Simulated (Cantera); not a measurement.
A closed system holds: 1 mol CHF₃, 0.11 mol F₂, at 2775 °C and 75.0 Torr.

These are equilibrium values from Cantera (NASA tables, ideal gas, pure condensed phases), not measurements of a reactor. Candidate condensed phases: C, C₆H₆, C₇H₈, C₈H₁₈; 95 gas species. The numbers say what is thermodynamically allowed, not how fast it happens.

Base state: F 0.479, HF 0.341, CF₂ 0.110, CF 0.0611, C₃ 0.00517, H 0.00160, C 0.000796, CF₃ 0.000625 (mole fractions); condensed: C(graphite).

Task: What changes in the equilibrium state with this change: pressure from 75.0 Torr to 100 Torr?

Result: 
| species | before | after |
|---|---|---|
| F | 0.479 | 0.454 |
| HF | 0.341 | 0.349 |
| CF₂ | 0.110 | 0.132 |
| CF | 0.0611 | 0.0579 |
| CF₄ | 0.000129 | 0.000246 |
| CF₃ | 0.000625 | 0.000946 |
| C₃ | 0.00517 | 0.00388 |
| C(graphite), mol | 0.446 | 0.416 |
